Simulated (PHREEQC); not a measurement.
Model water analysis in mg/kgw, 25 °C, pH 3.54, pe 11.1: Na 181; K 22.6; Ca 206; Mg 61.8; Cl 316; S(6) as SO4 756; Sr 6.1; Cd 33.4; Fe(3) 6.64.

Valence states are taken as typed.

Computed with PHREEQC (ion-association model, phreeqc.dat).

Give the saturation index SI = log(IAP/K) of Halite (NaCl), Gypsum (CaSO4:2H2O), Celestite (SrSO4), Hematite (Fe2O3), before anything precipitates. Which could form?

Halite -5.88; Gypsum -0.62; Celestite -0.42; Hematite +13.25. Supersaturated: Hematite. (pH 3.54.)

A positive SI says that a solid can form, not how fast.
